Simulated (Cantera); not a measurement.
Source: NASA polynomial tables (part measured, part estimated), evaluated in Cantera. Values are per mole of reaction as written; species without (g) are pure solids or liquids, kept so even where they would boil at 1 bar.

### Question
Between 373 and 573 K, where is each reaction favourable under standard conditions?
- S2(g) + Ni3S2 = Ni3S4

### Answer
- S2(g) + Ni3S2 = Ni3S4: ΔG° is -148 kJ at 373 K and -114 kJ at 573 K; it stays negative (K > 1). ΔH° is -207 kJ and ΔS° -162 J/K at 573 K.
